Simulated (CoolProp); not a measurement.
Vapour-liquid equilibrium of R134a (1) + CF3OCH3 (HFE-143m) (2) at 1.62 MPa; x and y are mole fractions of (1).

Values from CoolProp's multi-fluid Helmholtz-energy mixture model, Tillner-Roth 1994 and Akasaka 2012; pair parameters Bell 2016.

Problem. Give the bubble temperature and the first vapour's composition at x = 0.05, 0.25, 0.55. Is there an azeotrope?

Solution. x = 0.05: 65.0 °C, y = 0.057; x = 0.25: 63.1 °C, y = 0.273; x = 0.55: 60.9 °C, y = 0.575. No azeotrope shows between x = 0.05 and 0.95.

The pair parameters rest on a limited set of measurements; away from them the model extrapolates.
